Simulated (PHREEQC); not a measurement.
PHREEQC input (ion-association model, wateq4f.dat):

```
SOLUTION 1
  temp 90
  units mol/kgw
  pH 7 charge
  Br 0.14
  Cl 0.000398
  Ni 0.00011
  Cu(2) 8.9e-05
END
```

Output:

```
Initial solution 1.

-----------------------------Solution composition------------------------------

	Elements           Molality       Moles

	Br                1.400e-01   1.400e-01
	Cl                3.980e-04   3.980e-04
	Cu(2)             8.900e-05   8.900e-05
	Ni                1.100e-04   1.100e-04

----------------------------Description of solution----------------------------

                                       pH  =   0.956      Charge balance
                                       pe  =   4.000
                        Activity of water  =   0.995
                 Ionic strength (mol/kgw)  =   1.406e-01
                       Mass of water (kg)  =   1.000e+00
                 Total alkalinity (eq/kg)  =  -1.400e-01
                       Temperature (°C)  =  90.00
                  Electrical balance (eq)  =   7.543e-17
 Percent error, 100*(Cat-|An|)/(Cat+|An|)  =   0.00
                               Iterations  =   8
                                  Total H  = 1.111524e+02
                                  Total O  = 5.550622e+01

----------------------------Distribution of species----------------------------

                                               Log       Log       Log    mole V
   Species          Molality    Activity  Molality  Activity     Gamma  cm³/mol

   H+              1.400e-01   1.107e-01    -0.854    -0.956    -0.102      0.00
   OH-             4.734e-12   3.339e-12   -11.325   -11.476    -0.152     (0)
   H2O             5.551e+01   9.952e-01     1.744    -0.002     0.000     18.66
Br            1.400e-01
   Br-             1.400e-01   1.026e-01    -0.854    -0.989    -0.135     (0)
   NiBr+           1.246e-05   9.135e-06    -4.904    -5.039    -0.135     (0)
Cl            3.980e-04
   Cl-             3.976e-04   2.817e-04    -3.401    -3.550    -0.150     (0)
   CuCl+           4.076e-07   2.917e-07    -6.390    -6.535    -0.145     (0)
   NiCl+           2.718e-08   1.992e-08    -7.566    -7.701    -0.135     (0)
   CuCl2           7.609e-11   7.859e-11   -10.119   -10.105     0.014     (0)
   NiCl2           1.973e-11   2.038e-11   -10.705   -10.691     0.014     (0)
   CuCl3-          2.826e-16   2.022e-16   -15.549   -15.694    -0.145     (0)
   CuCl4-2         3.374e-21   9.824e-22   -20.472   -21.008    -0.536     (0)
Cu(2)         8.900e-05
   Cu+2            8.859e-05   2.820e-05    -4.053    -4.550    -0.497     (0)
   CuCl+           4.076e-07   2.917e-07    -6.390    -6.535    -0.145     (0)
   CuCl2           7.609e-11   7.859e-11   -10.119   -10.105     0.014     (0)
   CuOH+           3.544e-12   2.536e-12   -11.451   -11.596    -0.145     (0)
   Cu2(OH)2+2      1.950e-15   5.631e-16   -14.710   -15.249    -0.540     (0)
   CuCl3-          2.826e-16   2.022e-16   -15.549   -15.694    -0.145     (0)
   Cu(OH)2         4.614e-17   4.766e-17   -16.336   -16.322     0.014     (0)
   CuCl4-2         3.374e-21   9.824e-22   -20.472   -21.008    -0.536     (0)
   Cu(OH)3-        3.523e-29   2.583e-29   -28.453   -28.588    -0.135     (0)
   Cu(OH)4-2       1.605e-40   0.000e+00   -39.794   -40.334    -0.540     (0)
H(0)          9.867e-14
   H2              4.933e-14   5.096e-14   -13.307   -13.293     0.014     (0)
Ni            1.100e-04
   Ni+2            9.751e-05   2.815e-05    -4.011    -4.551    -0.540     (0)
   NiBr+           1.246e-05   9.135e-06    -4.904    -5.039    -0.135     (0)
   NiCl+           2.718e-08   1.992e-08    -7.566    -7.701    -0.135     (0)
   NiCl2           1.973e-11   2.038e-11   -10.705   -10.691     0.014     (0)
   NiOH+           2.031e-12   1.489e-12   -11.692   -11.827    -0.135     (0)
   Ni(OH)2         2.205e-22   2.277e-22   -21.657   -21.643     0.014     (0)
   Ni(OH)3-        2.794e-32   2.048e-32   -31.554   -31.689    -0.135     (0)
O(0)          0.000e+00
   O2              0.000e+00   0.000e+00   -48.590   -48.576     0.014     (0)

------------------------------Saturation indices-------------------------------

  Phase               SI** log IAP   log K(363 K,   1 atm)

  Atacamite       -14.68     -9.79    4.89  Cu2(OH)3Cl
  Bunsenite       -11.95     -2.64    9.31  NiO
  Cu(OH)2          -9.28     -2.64    6.64  Cu(OH)2
  H2(g)            -9.91    -13.29   -3.38  H2
  H2O(g)           -0.13     -0.00    0.13  H2O
  Melanothallite  -13.76    -11.65    2.11  CuCl2
  Ni(OH)2         -17.44     -2.64   14.79  Ni(OH)2
  O2(g)           -45.46    -48.58   -3.11  O2
  Tenorite         -8.26     -2.64    5.62  CuO

**For a gas, SI = log10(fugacity). Fugacity = pressure * phi / 1 atm.
  For ideal gases, phi = 1.
```

No solid was allowed to form. Away from 25 °C the constants follow the database's enthalpies or fits; those with neither stay at their 25 °C values. Rows of some solids may be left out of the saturation table. The pe isn't typed and stays at its default of 4, so the indices of metals, sulfur and redox gases mean little. Solids whose constants lack an enthalpy keep their 25 °C log K in the table.
